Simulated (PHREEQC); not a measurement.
Predominance of Mn at 25 °C: total Mn 1e-06 mol/kgw, S(6) 0.05, Cl 0.00064, in an inert sodium salt; pH is set by adding NaOH or an inert acid, and the ionic strength runs from 0.25 to 0.43 mol/kgw over the map. No CO2 enters from the air. The second axis is pe, inside the stability field of water, with full redox equilibrium. The run lets Pyrochroite, MnS(Green), Pyrolusite, Manganite, Hausmannite, Bixbyite precipitate or redissolve, and no other solid.  Each point names the form that holds most of the Mn.

Model: ion-association model, wateq4f.dat, run in PHREEQC.

### Question
Which form predominates at each of these points? (1) pH 13, pe -11.5 (Eh -0.68 V); (2) pH 11, pe 2 (Eh 0.12 V); (3) pH 1, pe 12.5 (Eh 0.74 V); (4) pH 2, pe 11 (Eh 0.65 V); (5) pH 13, pe 5 (Eh 0.30 V).

### Answer
(1) Pyrochroite (solid); (2) Hausmannite (solid); (3) Mn+2; (4) Mn+2; (5) Pyrolusite (solid).

Phases and species missing from the database can't appear, and slow reactions may keep a real system off this map.  Bromine and chlorine redox is not in the database.
